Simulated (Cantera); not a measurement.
A closed system holds: 1 mol C2F6, 0.67 mol H2, held at 0.660 bar.

Points: T (K) = 2575, 2625, 2675, 2725, 2775, 2825, 2875.

Cantera's Mixture.equilibrate('TP', solver="vcs", rtol=1e-11, max_steps=5000) on the NASA tables stopped like this:

```
ERROR: FAILURE its = 5001!

*******************************************************************************
CanteraError thrown by MultiPhase::equilibrate:
VCS solver failed. Return code: -1
*******************************************************************************
```

### Question
What got this run through?

### Answer
One answer among several that fit: The failure is numerical, not chemical. The same input converged with solver="gibbs", rtol=1e-10, max_steps=50000, and the result passed a check of the equilibrium conditions:
```
log10 of partial pressures in bar; condensed amounts in mol
       T/K        HF       CF2         F       CF4       CF3        CF      C2F2         H     C(gr)
      2575    -0.543    -0.782    -1.308    -0.844    -1.866    -2.697    -4.642    -4.754    0.4824
      2625    -0.562    -0.722    -1.208    -0.933    -1.847    -2.535    -4.501    -4.644    0.4187
      2675    -0.581    -0.675    -1.116    -1.040    -1.844    -2.385    -4.375    -4.534    0.3576
      2725    -0.601    -0.641    -1.034    -1.164    -1.858    -2.246    -4.265    -4.424    0.3048
      2775    -0.620    -0.619    -0.960    -1.307    -1.889    -2.117    -4.170    -4.311    0.2656
      2825    -0.638    -0.609    -0.894    -1.466    -1.935    -1.999    -4.089    -4.197    0.2432
      2875    -0.654    -0.610    -0.835    -1.640    -1.994    -1.890    -4.022    -4.081    0.2385
```

The gas is ideal and each condensed phase is pure. The feed counts by its element totals alone. The tables' values for C2F4 are old estimates; treat these amounts as uncertain. Gases not in the tables: C2F6 and larger saturated fluorocarbons.
